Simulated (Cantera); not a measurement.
A Cantera script and what it prints.

```python
import numpy as np
import cantera as ct

gas_names = """
    O PbO CL
""".split()
cond_names = """
    PbCL2(s) PbCL2(L)
""".split()


def load(file, names, dense=False):
    # The tables refer to 1 bar. Condensed volumes are neglected.
    table = {s.name: s for s in ct.Species.list_from_file(file)}
    out = []
    for n in names:
        d = dict(table[n].input_data)
        d["thermo"] = dict(d["thermo"], **{"reference-pressure": 1e5})
        if dense:
            d["equation-of-state"] = {"model": "constant-volume", "density": "1e6 g/cm^3"}
        out.append(ct.Species.from_dict(d))
    return out


species = {s.name: s for s in load("nasa_gas.yaml", gas_names) + load("nasa_condensed.yaml", cond_names)}
# Each term lists the table entries of one substance; the one whose range holds T is used.
reactions = {
    'O(g) + PbCl2 = PbO(g) + 2 Cl(g)':
        [(-1, ['O']), (-1, ['PbCL2(s)', 'PbCL2(L)']), (1, ['PbO']), (2, ['CL'])],
}


def pick(names, T):
    return next(species[n] for n in names if species[n].thermo.min_temp <= T <= species[n].thermo.max_temp)


results = []
for label, terms in reactions.items():
    print(label)
    print("     T/K   dH/kJ  dS/(J/K)   dG/kJ   log10 K")
    for T in [773, 923, 1073, 1223, 1373, 1523]:
        used = [(nu, pick(names, T)) for nu, names in terms]
        dH = sum(nu * s.thermo.h(T) for nu, s in used) / 1e6
        dS = sum(nu * s.thermo.s(T) for nu, s in used) / 1e3
        dG = dH - T * dS / 1e3
        logK = -dG * 1e6 / (ct.gas_constant * T * np.log(10))
        results.append((label, T, dH, dS, dG, logK, [s.name for _, s in used]))
        print(f"{T:8g} {dH:8.1f} {dS:8.1f} {dG:8.1f} {logK:8.2f}")
```

Output:

```
O(g) + PbCl2 = PbO(g) + 2 Cl(g)
     T/K   dH/kJ  dS/(J/K)   dG/kJ   log10 K
     773    411.3    250.1    217.9   -14.73
     923    381.8    212.9    185.3   -10.49
    1073    374.2    205.2    154.0    -7.50
    1223    366.5    198.5    123.7    -5.28
    1373    358.8    192.6     94.4    -3.59
    1523    351.1    187.3     65.9    -2.26
```

Standard-state values (1 bar) from the NASA 1993 polynomials, evaluated with Cantera. Condensed species are held in their standard states even where they would react or evaporate.
